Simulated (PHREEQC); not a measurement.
Synthetic water in mg/kgw, 25 °C, pH 6.29, pe 3:

```json
[
 {"constituent": "Na", "mg/kgw": "1700"},
 {"constituent": "K", "mg/kgw": "217"},
 {"constituent": "Ca", "mg/kgw": "493"},
 {"constituent": "Mg", "mg/kgw": "57.5"},
 {"constituent": "Cl", "mg/kgw": "3230"},
 {"constituent": "S(6) as SO4", "mg/kgw": "981"},
 {"constituent": "Alkalinity as HCO3", "mg/kgw": "7"},
 {"constituent": "Br", "mg/kgw": "35.1"},
 {"constituent": "Ba", "mg/kgw": "2.75"},
 {"constituent": "Si as SiO2", "mg/kgw": "3.79"}
]
```

Valence states are taken as typed.

Equilibrium calculation in PHREEQC: ion-association model, phreeqc.dat.

Each row changes one thing in this solution. This is a speciation only: nothing precipitates in the calculation.

```csv
case,ionic strength (mol/kgw),Ca+2 (mol/kgw),SO4-2 (mol/kgw),Mg+2 (mol/kgw),CaSO4 (mol/kgw),NaSO4- (mol/kgw),SI of Quartz (SiO2),SI of Gypsum (CaSO4:2H2O)
as made,0.125,0.0106,0.00713,0.00194,0.00166,0.000900,-0.20,-0.44
K from 217 to 434 mg/kgw,0.128,0.0107,0.00709,0.00195,0.00163,___,-0.20,-0.45
all concentrations times 4 at the same typed pH,0.484,0.0410,___,0.00732,0.00809,0.00710,+0.44,+0.28
Br from 35.1 to 105 mg/kgw,0.126,0.0106,0.00714,0.00194,0.00166,0.000900,-0.20,-0.44
```

Some entries are withheld; supply them.


- K from 217 to 434 mg/kgw, NaSO4- (mol/kgw): 0.000888
- all concentrations times 4 at the same typed pH, SO4-2 (mol/kgw): 0.0228

Species that the database lacks are ignored. Some of these states are supersaturated (in Barite, Gypsum, for instance).
